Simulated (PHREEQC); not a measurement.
PHREEQC input (ion-association model, wateq4f.dat):

```
SOLUTION_SPECIES
  PO4-3 + 3H+ = H3PO4  # constants of phreeqc.dat
    -log_k 21.721
    -delta_h -10.1 kJ
SOLUTION 1
  temp 65
  units mmol/kgw
  pH 7 charge
  P 7.41
  S(6) 25
  Ni 25
  K 0.51
END
```

Output (species under 1e-10 mol/kgw left out):

```
Initial solution 1.

-----------------------------Solution composition------------------------------

	Elements           Molality       Moles

	K                 5.100e-04   5.100e-04
	Ni                2.500e-02   2.500e-02
	P                 7.410e-03   7.410e-03
	S(6)              2.500e-02   2.500e-02

----------------------------Description of solution----------------------------

                                       pH  =   2.758      Charge balance
                                       pe  =   4.000
                        Activity of water  =   0.999
                 Ionic strength (mol/kgw)  =   6.434e-02
                       Mass of water (kg)  =   1.000e+00
                 Total alkalinity (eq/kg)  =  -6.900e-03
                       Temperature (°C)  =  65.00
                  Electrical balance (eq)  =  -2.776e-17
 Percent error, 100*(Cat-|An|)/(Cat+|An|)  =  -0.00
                               Iterations  =  10
                                  Total H  = 1.110342e+02
                                  Total O  = 5.563586e+01

----------------------------Distribution of species----------------------------

                                               Log       Log       Log    mole V
   Species          Molality    Activity  Molality  Activity     Gamma  cm³/mol

   H+              2.098e-03   1.748e-03    -2.678    -2.758    -0.079      0.00
   H2O             5.551e+01   9.991e-01     1.744    -0.000     0.000     18.37
K             5.100e-04
   K+              4.780e-04   3.737e-04    -3.321    -3.427    -0.107     (0)
   KSO4-           3.199e-05   2.565e-05    -4.495    -4.591    -0.096     (0)
   KHPO4-          1.785e-10   1.431e-10    -9.748    -9.844    -0.096     (0)
Ni            2.500e-02
   Ni+2            1.621e-02   6.394e-03    -1.790    -2.194    -0.404     (0)
   NiSO4           8.785e-03   8.916e-03    -2.056    -2.050     0.006     (0)
   Ni(SO4)2-2      4.731e-06   1.866e-06    -5.325    -5.729    -0.404     (0)
   NiOH+           7.601e-09   6.023e-09    -8.119    -8.220    -0.101     (0)
P             7.410e-03
   H2PO4-          5.658e-03   4.537e-03    -2.247    -2.343    -0.096     (0)
   H3PO4           1.751e-03   1.777e-03    -2.757    -2.750     0.006     (0)
   HPO4-2          4.853e-07   1.964e-07    -6.314    -6.707    -0.393     (0)
   KHPO4-          1.785e-10   1.431e-10    -9.748    -9.844    -0.096     (0)
S(6)          2.500e-02
   SO4-2           1.312e-02   5.280e-03    -1.882    -2.277    -0.395     (0)
   NiSO4           8.785e-03   8.916e-03    -2.056    -2.050     0.006     (0)
   HSO4-           3.052e-03   2.417e-03    -2.515    -2.617    -0.101     (0)
   KSO4-           3.199e-05   2.565e-05    -4.495    -4.591    -0.096     (0)
   Ni(SO4)2-2      4.731e-06   1.866e-06    -5.325    -5.729    -0.404     (0)

------------------------------Saturation indices-------------------------------

  Phase               SI** log IAP   log K(338 K,   1 atm)

  Bunsenite        -7.06      3.32   10.38  NiO
  H2(g)           -13.52    -16.82   -3.30  H2
  H2O(g)           -0.60     -0.00    0.60  H2O
  Morenosite       -2.37     -4.47   -2.11  NiSO4:7H2O
  Ni(OH)2         -10.12      3.32   13.44  Ni(OH)2
  Ni3(PO4)2        -7.26    -38.56  -31.30  Ni3(PO4)2
  Ni4(OH)6SO4     -26.51      5.49   32.00  Ni4(OH)6SO4
  O2(g)           -44.29    -47.36   -3.08  O2
  Retgersite       -2.53     -4.47   -1.94  NiSO4:6H2O

**For a gas, SI = log10(fugacity). Fugacity = pressure * phi / 1 atm.
  For ideal gases, phi = 1.
```

No solid was allowed to form. Species that the database lacks are ignored. H3PO4, which wateq4f.dat lacks, is added to it with the constant of phreeqc.dat. At this temperature some constants are extrapolated from 25 °C, and those without enthalpy data are left unchanged. The database has no phosphate complexes of Ni. Rows of some solids may be left out of the saturation table. The pe isn't typed and stays at its default of 4, so the indices of metals, sulfur and redox gases mean little. Solids whose constants lack an enthalpy keep their 25 °C log K in the table.
